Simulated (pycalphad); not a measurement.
Source of the numbers: pycalphad with the COST 507 light-alloy database (1999); pressure 1 atm. The data set is of 1999 and partly superseded. Phase fractions are per mole of atoms.

### Question
Give the equilibrium state of Si-13.8Cu-80.2Mg (at.%) at 227 °C.

### Answer
```
T = 500.00 K, P = 101325 Pa, N = 1 mol of atoms
G = -24862 J/mol, H = -2729 J/mol, S = 44.27 J/(mol K)  (SER reference)
chemical potentials (J/mol): Si -71506, Cu -45683, Mg -17789
phase             fraction      x(Si)      x(Cu)      x(Mg)
CUMG2               0.4140       none     0.3333     0.6667
HCP_A3              0.4060   1.93e-10   6.93e-06     1.0000
MG2SI               0.1800     0.3333       none     0.6667
```

### Question
Give the equilibrium state of Si-13.8Cu-80.2Mg (at.%) at 677 °C.

### Answer
```
T = 950.00 K, P = 101325 Pa, N = 1 mol of atoms
G = -51759 J/mol, H = 21810 J/mol, S = 77.44 J/(mol K)  (SER reference)
chemical potentials (J/mol): Si -78604, Cu -77586, Mg -45306
phase             fraction      x(Si)      x(Cu)      x(Mg)
LIQUID              0.9837     0.0555     0.1403     0.8042
MG2SI               0.0163     0.3333       none     0.6667
```

Database names, with the compositions (at.%) that they take in these runs: MG2SI: Mg 67 Si 33; CUMG2: Mg 67 Cu 33. HCP_A3 is hcp. An entry "none" or "no" means that the model of the phase leaves that element out.
